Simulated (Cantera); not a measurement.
Source: NASA polynomial tables (part measured, part estimated), evaluated in Cantera. Values are per mole of reaction as written; species without (g) are pure solids or liquids, kept so even where they would boil at 1 bar.

Between 300 and 2125 K, where is each reaction favourable under standard conditions?
- 4 N(g) + ZrO2 → Zr + 2 N2O(g)


- 4 N(g) + ZrO2 → Zr + 2 N2O(g): ΔG° is -575 kJ at 300 K and -175 kJ at 2125 K; it stays negative (K > 1). ΔH° is -662 kJ and ΔS° -229 J/K at 2125 K.
